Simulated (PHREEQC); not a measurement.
PHREEQC input (Pitzer model, pitzer.dat):

```
SOLUTION 1
  temp 65
  units mol/kgw
  pH 7 charge
  Br 0.0078
  Li 0.0078
END
```

Output (species under 1e-10 mol/kgw left out):

```
Initial solution 1.

-----------------------------Solution composition------------------------------

	Elements           Molality       Moles

	Br                7.800e-03   7.800e-03
	Li                7.800e-03   7.800e-03

----------------------------Description of solution----------------------------

                                       pH  =   6.448      Charge balance
                                       pe  =   4.000
    Specific Conductance (µS/cm,  65°C)  = 1710
                        Density (g/cm³)  =   0.98104
                               Volume (L)  =   1.02002
                        Activity of water  =   1.000
                 Ionic strength (mol/kgw)  =   7.800e-03
                       Mass of water (kg)  =   1.000e+00
                 Total alkalinity (eq/kg)  =  -1.579e-19
                       Temperature (°C)  =  65.00
                  Electrical balance (eq)  =  -1.029e-12
 Percent error, 100*(Cat-|An|)/(Cat+|An|)  =  -0.00
                               Iterations  =   6
                         Gamma iterations  =   2
                      Osmotic coefficient  =   0.96932
                         Density of water  =   0.98054
                                  Total H  = 1.110124e+02
                                  Total O  = 5.550622e+01

----------------------------Distribution of species----------------------------

                                                    MacInnes  MacInnes
                                MacInnes       Log       Log       Log    mole V
   Species          Molality    Activity  Molality  Activity     Gamma  cm³/mol

   H+              3.919e-07   3.564e-07    -6.407    -6.448    -0.041      0.00
   OH-             3.919e-07   3.525e-07    -6.407    -6.453    -0.046     -4.00
   H2O             5.551e+01   9.997e-01     1.744    -0.000     0.000     18.37
Br            7.800e-03
   Br-             7.800e-03   7.053e-03    -2.108    -2.152    -0.044     25.04
Li            7.800e-03
   Li+             7.800e-03   7.083e-03    -2.108    -2.150    -0.042     -2.23

------------------------------Saturation indices-------------------------------

  Phase               SI** log IAP   log K(338 K,   1 atm)

  H2O(g)           -0.61     -0.00    0.61  H2O

**For a gas, SI = log10(fugacity). Fugacity = pressure * phi / 1 atm.
  For ideal gases, phi = 1.
```

Precipitation was switched off in this run. Species that the database lacks are ignored. Constants without temperature data keep their 25 °C values here. Rows of some solids may be left out of the saturation table. The pe isn't typed and stays at its default of 4, so the indices of metals, sulfur and redox gases mean little. Solids whose constants lack an enthalpy keep their 25 °C log K in the table.
